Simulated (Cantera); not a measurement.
Feed: 1 mol Al, 13 mol NH3, 25 mol CO, held at 1800 K and 0.100 bar.

Equilibrium computed with Cantera from the NASA thermochemical tables; the gas is ideal and each condensed phase is pure. Candidate condensed phases: Al, AlN, Al2O3, C, C6H6, C7H8, C8H18, H2O; 148 gas species. Mutual solubility and eutectic melting of coexisting phases are not modelled. The numbers say what is thermodynamically allowed, not how fast it happens.

Base state: CO 0.494, H2 0.385, N2 0.119, HCN 0.000963, H 0.000703, HNC 3.65e-5, C2H2 (acetylene) 3.63e-5, Al 2.76e-5 (mole fractions); condensed: AlN(s) + Al2O3(s).

Task: What changes in the equilibrium state with this change: pressure from 0.100 bar to 13.3 mbar?

Result: 
| species | before | after |
|---|---|---|
| CO | 0.494 | 0.494 |
| H2 | 0.385 | 0.384 |
| N2 | 0.119 | 0.119 |
| H | 0.000703 | 0.00192 |
| HCN | 0.000963 | 0.000251 |
| Al | 2.76e-5 | 0.000566 |
| Al2O | 7.02e-6 | 0.000201 |
| C2H2 (acetylene) | 3.63e-5 | 2.46e-6 |
| AlH | 2.47e-6 | 1.84e-5 |
| HNC | 3.65e-5 | 9.52e-6 |
| AlN(s), mol | 0.962 | 0.948 |
| Al2O3(s), mol | 0.0179 | 0.000938 |
